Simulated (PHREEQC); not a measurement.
Part of a PHREEQC output (ion-association model, wateq4f.dat) (species under 1e-09 mol/kgw left out):

```
Initial solution 1.

-----------------------------Solution composition------------------------------

	Elements           Molality       Moles

	K                 1.800e-02   1.800e-02
	Si                1.800e-03   1.800e-03

----------------------------Description of solution----------------------------

                                       pH  =  12.144      Charge balance
                                       pe  =   4.000
                        Activity of water  =   0.999
                 Ionic strength (mol/kgw)  =   1.822e-02
                       Mass of water (kg)  =   1.000e+00
                 Total alkalinity (eq/kg)  =   1.800e-02
                       Temperature (°C)  =  25.00
                  Electrical balance (eq)  =  -8.443e-12
 Percent error, 100*(Cat-|An|)/(Cat+|An|)  =  -0.00
                               Iterations  =   9
                                  Total H  = 1.110336e+02
                                  Total O  = 5.552941e+01

----------------------------Distribution of species----------------------------

                                               Log       Log       Log    mole V
   Species          Molality    Activity  Molality  Activity     Gamma  cm³/mol

   OH-             1.599e-02   1.394e-02    -1.796    -1.856    -0.060     (0)
   H2O             5.551e+01   9.994e-01     1.744    -0.000     0.000     18.07
K             1.800e-02
   K+              1.800e-02   1.570e-02    -1.745    -1.804    -0.059     (0)
Si            1.800e-03
   H3SiO4-         1.576e-03   1.377e-03    -2.803    -2.861    -0.058     (0)
   H2SiO4-2        2.177e-04   1.305e-04    -3.662    -3.884    -0.222     (0)
   H4SiO4          6.676e-06   6.704e-06    -5.176    -5.174     0.002     (0)

------------------------------Saturation indices-------------------------------

  Phase               SI** log IAP   log K(298 K,   1 atm)

  Chalcedony       -1.62     -5.17   -3.55  SiO2
  Cristobalite     -1.59     -5.17   -3.59  SiO2
  H2(g)           -32.29    -35.44   -3.15  H2
  H2O(g)           -1.51     -0.00    1.51  H2O
  O2(g)           -18.61    -21.50   -2.89  O2
  Quartz           -1.19     -5.17   -3.98  SiO2
  Silicagel        -2.16     -5.17   -3.02  SiO2
  SiO2(a)          -2.46     -5.17   -2.71  SiO2

**For a gas, SI = log10(fugacity). Fugacity = pressure * phi / 1 atm.
  For ideal gases, phi = 1.
```

### Question
What share of the Si does its main species hold, and what mean charge does dissolved Si carry?

### Answer
H3SiO4- holds 88 % of the Si; over all its species the charge per Si is -1.12.

This is a speciation only: nothing precipitates in the calculation. Species that the database lacks are ignored. Rows of some solids may be left out of the saturation table. The pe isn't typed and stays at its default of 4, so the indices of metals, sulfur and redox gases mean little.
